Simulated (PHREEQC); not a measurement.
Part of a PHREEQC output (ion-association model, phreeqc.dat) (species under 1e-09 mol/kgw left out):

```
Initial solution 1.

-----------------------------Solution composition------------------------------

	Elements           Molality       Moles

	Cl                2.003e-01   2.003e-01
	Cu(2)             1.000e-01   1.000e-01
	F                 7.900e-03   7.900e-03
	Na                2.790e-04   2.790e-04

----------------------------Description of solution----------------------------

                                       pH  =   2.621      Charge balance
                                       pe  =   4.000
    Specific Conductance (µS/cm,  25°C)  = 17288
                        Density (g/cm³)  =   1.00927
                               Volume (L)  =   1.00431
                        Activity of water  =   0.995
                 Ionic strength (mol/kgw)  =   2.742e-01
                       Mass of water (kg)  =   1.000e+00
                 Total alkalinity (eq/kg)  =  -7.900e-03
                       Temperature (°C)  =  25.00
                  Electrical balance (eq)  =   9.652e-12
 Percent error, 100*(Cat-|An|)/(Cat+|An|)  =   0.00
                               Iterations  =   9
                                  Total H  = 1.110203e+02
                                  Total O  = 5.550622e+01

----------------------------Distribution of species----------------------------

                                               Log       Log       Log    mole V
   Species          Molality    Activity  Molality  Activity     Gamma  cm³/mol

   H+              3.044e-03   2.391e-03    -2.517    -2.621    -0.105      0.00
   H2O             5.551e+01   9.950e-01     1.744    -0.002     0.000     18.07
Cl            2.003e-01
   Cl-             1.864e-01   1.290e-01    -0.730    -0.889    -0.160     18.53
   CuCl+           1.277e-02   8.873e-03    -1.894    -2.052    -0.158      1.27
   CuCl2           5.770e-04   6.147e-04    -3.239    -3.211     0.027     31.02
   CuCl3-          4.050e-07   2.813e-07    -6.393    -6.551    -0.158     (0)
Cu(2)         1.000e-01
   Cu+2            8.575e-02   2.556e-02    -1.067    -1.593    -0.526    -25.66
   CuCl+           1.277e-02   8.873e-03    -1.894    -2.052    -0.158      1.27
   CuF+            9.046e-04   6.655e-04    -3.044    -3.177    -0.133     (0)
   CuCl2           5.770e-04   6.147e-04    -3.239    -3.211     0.027     31.02
   CuCl3-          4.050e-07   2.813e-07    -6.393    -6.551    -0.158     (0)
   CuOH+           1.531e-07   1.063e-07    -6.815    -6.973    -0.158     (0)
   Cu2(OH)2+2      1.689e-08   4.947e-09    -7.772    -8.306    -0.533     (0)
F             7.900e-03
   HF              4.818e-03   5.132e-03    -2.317    -2.290     0.027     12.50
   F-              2.101e-03   1.431e-03    -2.678    -2.844    -0.167     -0.85
   CuF+            9.046e-04   6.655e-04    -3.044    -3.177    -0.133     (0)
   HF2-            3.830e-05   2.818e-05    -4.417    -4.550    -0.133     22.53
   NaF             1.582e-07   1.685e-07    -6.801    -6.773     0.027      7.26
Na            2.790e-04
   Na+             2.788e-04   2.046e-04    -3.555    -3.689    -0.134     -0.84
   NaF             1.582e-07   1.685e-07    -6.801    -6.773     0.027      7.26

------------------------------Saturation indices-------------------------------

  Phase               SI** log IAP   log K(298 K,   1 atm)

  H2(g)           -13.29    -16.39   -3.10  H2
  H2O(g)           -1.51     -0.00    1.50  H2O
  Halite           -6.15     -4.58    1.57  NaCl
  O2(g)           -56.71    -59.60   -2.89  O2

**For a gas, SI = log10(fugacity). Fugacity = pressure * phi / 1 atm.
  For ideal gases, phi = 1.
```

### Question
What share of the F does its main species hold, and what mean charge does dissolved F carry?

### Answer
HF holds 61 % of the F; over all its species the charge per F is -0.16.

Precipitation was switched off in this run. Species that the database lacks are ignored. Rows of some solids may be left out of the saturation table. The pe isn't typed and stays at its default of 4, so the indices of metals, sulfur and redox gases mean little. The printed conductance leaves out ions that have no diffusion coefficient in the database.
